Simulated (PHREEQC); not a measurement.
0.14 mol of Quartz (SiO2) reacts with 1 kg of water at 10 °C by the database's rate law, with 13 m² per mol, salt factor 1. O2 is buffered at 0.21 atm. The system is closed to CO2. No other solid was allowed to form.

Base run: PHREEQC, ion-association model, phreeqc.dat. Each further column changes one thing. The table gives dissolved Si (mol/kgw).

```tsv
time (s)	base	surface area ten times larger	temperature from 10 to 25 °C
562500	3.04e-9	3.04e-8	2.08e-8
1690000	9.12e-9	9.11e-8	6.24e-8
2810000	1.52e-8	1.52e-7	1.04e-7
3940000	2.13e-8	2.12e-7	1.46e-7
5620000	3.04e-8	3.03e-7	2.08e-7
6750000	3.65e-8	3.64e-7	2.49e-7
7880000	4.26e-8	4.24e-7	2.91e-7
9000000	4.86e-8	4.84e-7	3.32e-7
```

Away from 25 °C the constants follow the database's enthalpies or fits; those with neither stay at their 25 °C values.
